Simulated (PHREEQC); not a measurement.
A made-up water analysis in mmol/kgw, 25 °C, pH 6.5, pe 12.3:

```json
[
 {"constituent": "Na", "mmol/kgw": "0.00215"},
 {"constituent": "K", "mmol/kgw": "0.000539"},
 {"constituent": "Ca", "mmol/kgw": "0.000442"},
 {"constituent": "Mg", "mmol/kgw": "0.000117"},
 {"constituent": "Cl", "mmol/kgw": "0.000499"},
 {"constituent": "S(6)", "mmol/kgw": "0.000728"},
 {"constituent": "Alkalinity (meq/kgw)", "mmol/kgw": "0.00182"},
 {"constituent": "Br", "mmol/kgw": "1.97e-06"},
 {"constituent": "B", "mmol/kgw": "2.05e-05"},
 {"constituent": "Cu(2)", "mmol/kgw": "1.98e-05"},
 {"constituent": "Ba", "mmol/kgw": "9.63e-05"},
 {"constituent": "Cd", "mmol/kgw": "2.49e-05"},
 {"constituent": "Li", "mmol/kgw": "1.31e-06"}
]
```

Valence states are taken as typed.

The numbers come from PHREEQC with the ion-association model, phreeqc.dat.

Each row changes one thing in this solution. This is a speciation only: nothing precipitates in the calculation.

```json
[
 {"case": "as made", "HCO3- (mol/kgw)": "2.10e-6", "CO2 (mol/kgw)": "1.49e-6", "Cu+2 (mol/kgw)": "1.60e-8", "Cu(OH)2 (mol/kgw)": "3.30e-9", "CuOH+ (mol/kgw)": "5.00e-10", "CO3-2 (mol/kgw)": "3.14e-10", "SI of Barite (BaSO4)": "-3.32", "SI of Otavite (CdCO3)": "-5.02"},
 {"case": "pH from 6.5 to 7 at the same alkalinity", "HCO3- (mol/kgw)": "1.79e-6", "CO2 (mol/kgw)": "4.01e-7", "Cu+2 (mol/kgw)": "6.24e-9", "Cu(OH)2 (mol/kgw)": "1.29e-8", "CuOH+ (mol/kgw)": "6.19e-10", "CO3-2 (mol/kgw)": "8.47e-10", "SI of Barite (BaSO4)": "-3.32", "SI of Otavite (CdCO3)": "-4.59"},
 {"case": "Cl from 0.000499 to 0.000249 mmol/kgw", "HCO3- (mol/kgw)": "2.10e-6", "CO2 (mol/kgw)": "1.49e-6", "Cu+2 (mol/kgw)": "1.60e-8", "Cu(OH)2 (mol/kgw)": "3.30e-9", "CuOH+ (mol/kgw)": "5.00e-10", "CO3-2 (mol/kgw)": "3.14e-10", "SI of Barite (BaSO4)": "-3.32", "SI of Otavite (CdCO3)": "-5.02"},
 {"case": "temperature from 25 to 30 °C at the same typed pH", "HCO3- (mol/kgw)": "2.08e-6", "CO2 (mol/kgw)": "1.40e-6", "Cu+2 (mol/kgw)": "1.60e-8", "Cu(OH)2 (mol/kgw)": "3.30e-9", "CuOH+ (mol/kgw)": "5.00e-10", "CO3-2 (mol/kgw)": "3.42e-10", "SI of Barite (BaSO4)": "-3.37", "SI of Otavite (CdCO3)": "-4.98"},
 {"case": "K from 0.000539 to 0.000269 mmol/kgw", "HCO3- (mol/kgw)": "2.10e-6", "CO2 (mol/kgw)": "1.49e-6", "Cu+2 (mol/kgw)": "1.60e-8", "Cu(OH)2 (mol/kgw)": "3.30e-9", "CuOH+ (mol/kgw)": "5.00e-10", "CO3-2 (mol/kgw)": "3.14e-10", "SI of Barite (BaSO4)": "-3.32", "SI of Otavite (CdCO3)": "-5.02"},
 {"case": "all concentrations times 2 at the same typed pH", "HCO3- (mol/kgw)": "3.91e-6", "CO2 (mol/kgw)": "2.77e-6", "Cu+2 (mol/kgw)": "3.19e-8", "Cu(OH)2 (mol/kgw)": "6.56e-9", "CuOH+ (mol/kgw)": "9.96e-10", "CO3-2 (mol/kgw)": "5.87e-10", "SI of Barite (BaSO4)": "-2.72", "SI of Otavite (CdCO3)": "-4.45"}
]
```

The database's constant for dissolved Cu(OH)2 is higher than later reviews accept.
